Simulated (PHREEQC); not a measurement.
Predominance of As at 10 °C: total As 0.004 mol/kgw, F 0.0021, in an inert sodium salt; pH is set by adding NaOH or an inert acid, and the ionic strength runs from 0.019 to 0.14 mol/kgw over the map. No CO2 enters from the air. The second axis is pe, inside the stability field of water, with full redox equilibrium. Solids allowed: Arsenolite, As_native. Others were left out.  Each point names the form that holds most of the As.

All values are PHREEQC results (ion-association model, wateq4f.dat), not measurements.

Problem. Which form predominates at each of these points? (1) pH 13, pe 1 (Eh 0.06 V); (2) pH 6, pe 12 (Eh 0.67 V); (3) pH 5, pe 10 (Eh 0.56 V); (4) pH 10, pe 1 (Eh 0.06 V); (5) pH 10, pe 8 (Eh 0.45 V); (6) pH 13, pe 0 (Eh 0.00 V).

Solution. (1) AsO4-3; (2) H2AsO4-; (3) H2AsO4-; (4) HAsO4-2; (5) HAsO4-2; (6) AsO4-3.

Phases and species missing from the database can't appear, and slow reactions may keep a real system off this map. At this temperature some constants are extrapolated from 25 °C, and those without enthalpy data are left unchanged.
